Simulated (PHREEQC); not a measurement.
Part of a PHREEQC output (ion-association model, wateq4f.dat) (species under 1e-09 mol/kgw left out):

```
Initial solution 1.

-----------------------------Solution composition------------------------------

	Elements           Molality       Moles

	C(4)              1.400e-03   1.400e-03
	Na                1.400e-02   1.400e-02
	Se(4)             6.300e-03   6.300e-03

----------------------------Description of solution----------------------------

                                       pH  =   9.550      Charge balance
                                       pe  =   4.000
                        Activity of water  =   1.000
                 Ionic strength (mol/kgw)  =   2.017e-02
                       Mass of water (kg)  =   1.000e+00
                 Total alkalinity (eq/kg)  =   1.400e-03
                       Total CO2 (mol/kg)  =   1.400e-03
                       Temperature (°C)  =  25.00
                  Electrical balance (eq)  =  -3.651e-14
 Percent error, 100*(Cat-|An|)/(Cat+|An|)  =  -0.00
                               Iterations  =   7
                                  Total H  = 1.110139e+02
                                  Total O  = 5.552936e+01

----------------------------Distribution of species----------------------------

                                               Log       Log       Log    mole V
   Species          Molality    Activity  Molality  Activity     Gamma  cm³/mol

   OH-             4.095e-05   3.548e-05    -4.388    -4.450    -0.062     (0)
   H2O             5.551e+01   9.996e-01     1.744    -0.000     0.000     18.07
C(4)          1.400e-03
   HCO3-           1.083e-03   9.483e-04    -2.965    -3.023    -0.058     (0)
   CO3-2           2.687e-04   1.577e-04    -3.571    -3.802    -0.231     (0)
   NaCO3-          4.081e-05   3.572e-05    -4.389    -4.447    -0.058     (0)
   NaHCO3          6.458e-06   6.488e-06    -5.190    -5.188     0.002     (0)
   CO2             5.988e-07   6.016e-07    -6.223    -6.221     0.002     (0)
Na            1.400e-02
   Na+             1.395e-02   1.217e-02    -1.855    -1.915    -0.060     (0)
   NaCO3-          4.081e-05   3.572e-05    -4.389    -4.447    -0.058     (0)
   NaHCO3          6.458e-06   6.488e-06    -5.190    -5.188     0.002     (0)
Se(4)         6.300e-03
   SeO3-2          5.950e-03   3.413e-03    -2.225    -2.467    -0.241     (0)
   HSeO3-          3.498e-04   3.044e-04    -3.456    -3.516    -0.060     (0)

------------------------------Saturation indices-------------------------------

  Phase               SI** log IAP   log K(298 K,   1 atm)

  CO2(g)           -4.75     -6.22   -1.47  CO2
  H2(g)           -27.10    -30.25   -3.15  H2
  H2O(g)           -1.51     -0.00    1.51  H2O
  Nahcolite        -4.39     -4.94   -0.55  NaHCO3
  Natron           -6.32     -7.63   -1.31  Na2CO3:10H2O
  O2(g)           -28.99    -31.88   -2.89  O2
  SeO2            -13.19    -21.57   -8.38  SeO2
  Thermonatrite    -7.76     -7.63    0.12  Na2CO3:H2O
  Trona           -11.78    -12.57   -0.80  NaHCO3:Na2CO3:2H2O

**For a gas, SI = log10(fugacity). Fugacity = pressure * phi / 1 atm.
  For ideal gases, phi = 1.
```

What share of the Se does its main species hold, and what mean charge does dissolved Se carry?

SeO3-2 holds 94 % of the Se; over all its species the charge per Se is -1.94.

No solid was allowed to form. Rows of some solids may be left out of the saturation table. The pe isn't typed and stays at its default of 4, so the indices of metals, sulfur and redox gases mean little.
